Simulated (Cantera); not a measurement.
An adiabatic, constant-pressure homogeneous reactor starts with C₂H₄ : O₂ : N₂ = 1 : 1.88 : 7.05 (molar parts), at 1300 K and 465 Torr. Integrator tolerance rtol = 1e-08.

Computed with Cantera and GRI-Mech 3.0 (53 species, 325 reactions). GRI-Mech 3.0 was tuned for natural gas; its chemistry of ethylene as a main component is partial and can be far from experiment.

Question: What does this change do: constant volume in place of constant pressure?

Answer: 
```csv
quantity,before,after
time of steepest temperature rise,0.150 ms,0.140 ms
temperature at 4.00 s,2728 K,2966 K
equilibrium temperature,2728 K,2966 K
x(C₂H₄) at 4.00 s,<1e-12 (gas-phase equilibrium <1e-12),<1e-12 (gas-phase equilibrium <1e-12)
x(O₂) at 4.00 s,0.00134 (gas-phase equilibrium 0.00134),0.00255 (gas-phase equilibrium 0.00255)
x(CH₂O) at 4.00 s,2.09e-9 (gas-phase equilibrium 2.09e-9),5.63e-9 (gas-phase equilibrium 5.63e-9)
x(HCO) at 4.00 s,1.79e-7 (gas-phase equilibrium 1.79e-7),5.08e-7 (gas-phase equilibrium 5.08e-7)
x(H) at 4.00 s,0.0196 (gas-phase equilibrium 0.0196),0.0274 (gas-phase equilibrium 0.0274)
x(C₂H₆) at 4.00 s,<1e-12 (gas-phase equilibrium <1e-12),<1e-12 (gas-phase equilibrium <1e-12)
```
